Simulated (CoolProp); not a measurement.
A simple Rankine cycle with isopentane: condensing at 304.15 K, boiler at 0.779 MPa, turbine inlet 391.7 K, turbine efficiency 0.6, pump efficiency 0.7, no recuperator. Each further row changes one setting.

Values from CoolProp's reference Helmholtz-energy equation of state, Lemmon 2006. It is a short technical equation, of lower accuracy than the large ones.

```
case                             thermal efficiency (%)  net work (kJ/kg)  heat in (kJ/kg)  turbine exit temperature (K)  volume ratio over the turbine
-------------------------------  ----------------------  ----------------  ---------------  ----------------------------  -----------------------------
as stated                                           9.0              43.6              486                         359.4                           7.29
turbine inlet 411.7 K                               8.8              46.9              532                         380.6                           7.15
condensing temperature 296.15 K                     9.9              50.0              505                         355.6                           9.59
boiler pressure 0.545 MPa                             ?              37.2                ?                         366.9                           4.92
turbine efficiency 0.5                                ?              36.1              486                         363.2                           7.38
```

Question: What belongs in the gaps?

Answer: 
- boiler pressure 0.545 MPa, thermal efficiency (%): 7.5
- boiler pressure 0.545 MPa, heat in (kJ/kg): 495
- turbine efficiency 0.5, thermal efficiency (%): 7.4
